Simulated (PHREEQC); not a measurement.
PHREEQC input (ion-association model, wateq4f.dat):

```
SOLUTION 1
  temp 50
  units mol/kgw
  pH 7 charge
  N(5) 0.036
  Cu(2) 0.018
  B 0.13
  F 0.52
  Cl 0.018
  Na 0.018
END
```

Output (species under 1e-10 mol/kgw left out):

```
Initial solution 1.

-----------------------------Solution composition------------------------------

	Elements           Molality       Moles

	B                 1.300e-01   1.300e-01
	Cl                1.800e-02   1.800e-02
	Cu(2)             1.800e-02   1.800e-02
	F                 5.200e-01   5.200e-01
	N(5)              3.600e-02   3.600e-02
	Na                1.800e-02   1.800e-02

----------------------------Description of solution----------------------------

                                       pH  =   1.004      Charge balance
                                       pe  =   4.000
                        Activity of water  =   0.994
                 Ionic strength (mol/kgw)  =   1.955e-01
                       Mass of water (kg)  =   1.000e+00
                 Total alkalinity (eq/kg)  =  -5.200e-01
                       Temperature (°C)  =  50.00
                  Electrical balance (eq)  =  -1.660e-10
 Percent error, 100*(Cat-|An|)/(Cat+|An|)  =  -0.00
                               Iterations  =  11
                                  Total H  = 1.111808e+02
                                  Total O  = 5.563338e+01

----------------------------Distribution of species----------------------------

                                               Log       Log       Log    mole V
   Species          Molality    Activity  Molality  Activity     Gamma  cm³/mol

   H+              1.251e-01   9.897e-02    -0.903    -1.004    -0.102      0.00
   H2O             5.551e+01   9.937e-01     1.744    -0.003     0.000     18.23
B             1.300e-01
   BF4-            1.214e-01   8.157e-02    -0.916    -1.088    -0.173     (0)
   H3BO3           5.087e-03   5.321e-03    -2.294    -2.274     0.020     (0)
   BF3OH-          3.058e-03   2.054e-03    -2.515    -2.687    -0.173     (0)
   BF2(OH)2-       4.232e-04   2.843e-04    -3.373    -3.546    -0.173     (0)
   BF(OH)3-        4.051e-07   2.721e-07    -6.392    -6.565    -0.173     (0)
Cl            1.800e-02
   Cl-             1.722e-02   1.211e-02    -1.764    -1.917    -0.153     (0)
   CuCl+           7.689e-04   5.458e-04    -3.114    -3.263    -0.149     (0)
   CuCl2           4.353e-06   4.554e-06    -5.361    -5.342     0.020     (0)
   CuCl3-          4.146e-10   2.943e-10    -9.382    -9.531    -0.149     (0)
Cu(2)         1.800e-02
   Cu+2            1.721e-02   5.414e-03    -1.764    -2.266    -0.502     (0)
   CuCl+           7.689e-04   5.458e-04    -3.114    -3.263    -0.149     (0)
   CuF+            1.667e-05   1.228e-05    -4.778    -4.911    -0.133     (0)
   CuCl2           4.353e-06   4.554e-06    -5.361    -5.342     0.020     (0)
   CuOH+           7.658e-10   5.437e-10    -9.116    -9.265    -0.149     (0)
   CuCl3-          4.146e-10   2.943e-10    -9.382    -9.531    -0.149     (0)
F             5.200e-01
   BF4-            1.214e-01   8.157e-02    -0.916    -1.088    -0.173     (0)
   HF              2.294e-02   2.400e-02    -1.639    -1.620     0.020     (0)
   BF3OH-          3.058e-03   2.054e-03    -2.515    -2.687    -0.173     (0)
   H2F2            5.587e-04   5.845e-04    -3.253    -3.233     0.020     (0)
   BF2(OH)2-       4.232e-04   2.843e-04    -3.373    -3.546    -0.173     (0)
   F-              1.445e-04   1.009e-04    -3.840    -3.996    -0.156     (0)
   CuF+            1.667e-05   1.228e-05    -4.778    -4.911    -0.133     (0)
   HF2-            1.504e-05   1.050e-05    -4.823    -4.979    -0.156     (0)
   NaF             7.335e-07   7.673e-07    -6.135    -6.115     0.020     (0)
   BF(OH)3-        4.051e-07   2.721e-07    -6.392    -6.565    -0.173     (0)
N(5)          3.600e-02
   NO3-            3.600e-02   2.468e-02    -1.444    -1.608    -0.164     (0)
Na            1.800e-02
   Na+             1.800e-02   1.322e-02    -1.745    -1.879    -0.134     (0)
   NaF             7.335e-07   7.673e-07    -6.135    -6.115     0.020     (0)

------------------------------Saturation indices-------------------------------

  Phase               SI** log IAP   log K(323 K,   1 atm)

  Atacamite        -9.72     -3.44    6.28  Cu2(OH)3Cl
  Cu(OH)2          -8.04     -0.26    7.78  Cu(OH)2
  Cu2(OH)3NO3     -11.39     -3.14    8.26  Cu2(OH)3NO3
  CuF2             -8.88    -10.26   -1.38  CuF2
  CuF2:2H2O        -5.51    -10.26   -4.76  CuF2:2H2O
  H2(g)           -10.01    -13.26   -3.25  H2
  H2O(g)           -0.92     -0.00    0.91  H2O
  Halite           -5.43     -3.80    1.63  NaCl
  Melanothallite   -9.13     -6.10    3.03  CuCl2
  O2(g)           -55.39    -58.42   -3.03  O2
  Tenorite         -7.02     -0.26    6.76  CuO

**For a gas, SI = log10(fugacity). Fugacity = pressure * phi / 1 atm.
  For ideal gases, phi = 1.
```

This is a speciation only: nothing precipitates in the calculation. Complexes and solids missing from the database can't appear. Constants without temperature data keep their 25 °C values here. Real BF4- forms and hydrolyses slowly; the run takes it at equilibrium. Rows of some solids may be left out of the saturation table. The pe isn't typed and stays at its default of 4, so the indices of metals, sulfur and redox gases mean little. Solids whose constants lack an enthalpy keep their 25 °C log K in the table.
